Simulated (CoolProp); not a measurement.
A single-stage vapour-compression cycle with the fluid: evaporating at 211.15 K (dew point), condensing at 255.15 K (bubble point), superheat 5 K, subcooling 5 K, compressor efficiency 0.75, no pressure losses. The same conditions are run with several fluids, on thermodynamics alone (safety and materials aside).

Model: reference Helmholtz-energy equation of state of each fluid (R13: Platzer 1990; R404A: Lemmon 2003; CHF3 (R23): Penoncello 2003; R407C: Lemmon 2003; hydrogen chloride: Thol 2018; R507A: Lemmon 2003), in CoolProp. The equations of Platzer and Polt are older, rougher fits. Blends and air are pseudo-pure fits.

Problem. Rank R13, R404A, CHF3 (R23), R407C, hydrogen chloride, R507A by cooling COP, highest first.

Solution. R507A (3.08), R404A (3.01), R13 (2.89), CHF3 (R23) (2.87), hydrogen chloride (2.85), R407C (2.59)

```json
[
 {"fluid": "R13", "pressure ratio": "4.71", "discharge temperature (K)": "288.7", "refrigerating effect (kJ/kg)": "104", "volumetric capacity (kJ/m³)": "1670"},
 {"fluid": "R404A", "pressure ratio": "7.81", "discharge temperature (K)": "291.1", "refrigerating effect (kJ/kg)": "165", "volumetric capacity (kJ/m³)": "388"},
 {"fluid": "CHF3 (R23)", "pressure ratio": "5.21", "discharge temperature (K)": "312.9", "refrigerating effect (kJ/kg)": "172", "volumetric capacity (kJ/m³)": "2070"},
 {"fluid": "R407C", "pressure ratio": "12.4", "discharge temperature (K)": "324.8", "refrigerating effect (kJ/kg)": "210", "volumetric capacity (kJ/m³)": "249"},
 {"fluid": "hydrogen chloride", "pressure ratio": "4.90", "discharge temperature (K)": "373.9", "refrigerating effect (kJ/kg)": "354", "volumetric capacity (kJ/m³)": "2440"},
 {"fluid": "R507A", "pressure ratio": "7.42", "discharge temperature (K)": "288.7", "refrigerating effect (kJ/kg)": "161", "volumetric capacity (kJ/m³)": "415"}
]
```
